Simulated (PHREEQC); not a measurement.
Predominance of As at 25 °C: total As 4e-06 mol/kgw, F 0.046, in an inert sodium salt; pH is set by adding NaOH or an inert acid, and the ionic strength runs from 0.15 to 0.29 mol/kgw over the map. No CO2 enters from the air. The second axis is pe, inside the stability field of water, with full redox equilibrium. The run lets Arsenolite, As_native precipitate or redissolve, and no other solid.  Each point names the form that holds most of the As.

Equilibrium calculation in PHREEQC: ion-association model, wateq4f.dat.

Q: At pe = -8.5, how does the predominant form change with pH (grid from 9 to 13, step 1)?

A: As_native (solid) at pH 9 to 10; H2AsO3- at pH 11; AsO4-3 at pH 12 to 13.

Q: At pe = 14, how does the predominant form change with pH (grid from 1 to 6, step 1)?

A: H3AsO4 (aq) at pH 1 to 2; H2AsO4- at pH 3 to 6.

Phases and species missing from the database can't appear, and slow reactions may keep a real system off this map.
